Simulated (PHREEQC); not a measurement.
0.14 mol of Quartz (SiO2) reacts with 1 kg of water at 10 °C by the database's rate law, with 13 m² per mol, salt factor 1. Oxygen alone is held at its pressure in air (log pO2 = -0.68). CO2 from the air is kept out. Precipitation was switched off in this run.

The numbers come from PHREEQC with the ion-association model, phreeqc.dat.

### Question
Predict SI of Quartz at time (s) = 2250000, 5620000, 6190000, 6750000, 9000000.

### Answer
```tsv
time (s)	SI of Quartz
2250000	-3.70
5620000	-3.30
6190000	-3.26
6750000	-3.23
9000000	-3.10
```

Away from 25 °C the constants follow the database's enthalpies or fits; those with neither stay at their 25 °C values.
